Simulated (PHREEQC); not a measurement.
Part of a PHREEQC output (ion-association model, wateq4f.dat) (species under 1e-09 mol/kgw left out):

```
Initial solution 1.

-----------------------------Solution composition------------------------------

	Elements           Molality       Moles

	C(4)              3.200e-05   3.200e-05
	Cl                7.900e-03   7.900e-03
	Cs                1.800e-03   1.800e-03
	Tma               7.900e-03   7.900e-03

----------------------------Description of solution----------------------------

                                       pH  =  10.882      Charge balance
                                       pe  =   4.000
                        Activity of water  =   1.000
                 Ionic strength (mol/kgw)  =   9.727e-03
                       Mass of water (kg)  =   1.000e+00
                 Total alkalinity (eq/kg)  =   1.800e-03
                       Total CO2 (mol/kg)  =   3.200e-05
                       Temperature (°C)  =  35.00
                  Electrical balance (eq)  =  -4.021e-15
 Percent error, 100*(Cat-|An|)/(Cat+|An|)  =  -0.00
                               Iterations  =   8
                                  Total H  = 1.110142e+02
                                  Total O  = 5.550805e+01

----------------------------Distribution of species----------------------------

                                               Log       Log       Log    mole V
   Species          Molality    Activity  Molality  Activity     Gamma  cm³/mol

   OH-             1.741e-03   1.566e-03    -2.759    -2.805    -0.046     (0)
   H2O             5.551e+01   9.997e-01     1.744    -0.000     0.000     18.12
C(4)          3.200e-05
   CO3-2           2.727e-05   1.826e-05    -4.564    -4.739    -0.174     (0)
   HCO3-           4.730e-06   4.279e-06    -5.325    -5.369    -0.044     (0)
Cl            7.900e-03
   Cl-             7.900e-03   7.109e-03    -2.102    -2.148    -0.046     (0)
Cs            1.800e-03
   Cs+             1.800e-03   1.622e-03    -2.745    -2.790    -0.045     (0)
Tma           7.900e-03
   Tma+            7.900e-03   7.117e-03    -2.102    -2.148    -0.045     (0)

------------------------------Saturation indices-------------------------------

  Phase               SI** log IAP   log K(308 K,   1 atm)

  CO2(g)           -8.36     -9.94   -1.58  CO2
  H2(g)           -29.76    -32.96   -3.19  H2
  H2O(g)           -1.26     -0.00    1.26  H2O
  O2(g)           -20.39    -23.34   -2.96  O2

**For a gas, SI = log10(fugacity). Fugacity = pressure * phi / 1 atm.
  For ideal gases, phi = 1.
```

Problem. What share of the C does its main species hold, and what mean charge does dissolved C carry?

Solution. CO3-2 holds 85 % of the C; over all its species the charge per C is -1.85.

No solid was allowed to form. (CH3)4N+ isn't in the database: it is added as a free cation with an ion size of 4 Å. Rows of some solids may be left out of the saturation table. The pe isn't typed and stays at its default of 4, so the indices of metals, sulfur and redox gases mean little. Solids whose constants lack an enthalpy keep their 25 °C log K in the table.
